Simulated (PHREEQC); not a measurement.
# Buffer

Dissolve 0.0077 mol NaHCO3, 0.019 mol Na2HPO4 and 0.0004 mol NaCl per kg of water at 25 °C. Closed to the air; pH follows from the charge balance.

Computed with PHREEQC (ion-association model, phreeqc.dat).

```json
{
 "pH": "8.63",
 "ionic_strength": "0.0635 mol/kgw",
 "specific_conductance": "3650 µS/cm",
 "density": "1.000 g/cm³",
 "total_alkalinity": "26.7 meq/kg"
}
```

```json
[
 {"species": "Na+", "molality": "0.0452", "activity": "0.0367", "log γ": "-0.091"},
 {"species": "HPO4-2", "molality": "0.0180", "activity": "0.00777", "log γ": "-0.364"},
 {"species": "HCO3-", "molality": "0.00718", "activity": "0.00585", "log γ": "-0.089"},
 {"species": "NaHPO4-", "molality": "0.000682", "activity": "0.000556", "log γ": "-0.089"},
 {"species": "Cl-", "molality": "0.000400", "activity": "0.000319", "log γ": "-0.098"},
 {"species": "H2PO4-", "molality": "0.000356", "activity": "0.000290", "log γ": "-0.089"},
 {"species": "CO3-2", "molality": "0.000269", "activity": "0.000119", "log γ": "-0.355"},
 {"species": "NaHCO3", "molality": "0.000119", "activity": "0.000121", "log γ": "0.006"},
 {"species": "NaCO3-", "molality": "0.000100", "activity": "8.10e-5", "log γ": "-0.093"},
 {"species": "CO2", "molality": "3.01e-5", "activity": "3.05e-5", "log γ": "0.006"},
 {"species": "PO4-3", "molality": "1.12e-5", "activity": "1.51e-6", "log γ": "-0.869"},
 {"species": "OH-", "molality": "5.49e-6", "activity": "4.37e-6", "log γ": "-0.100"}
]
```

This is a speciation only: nothing precipitates in the calculation.
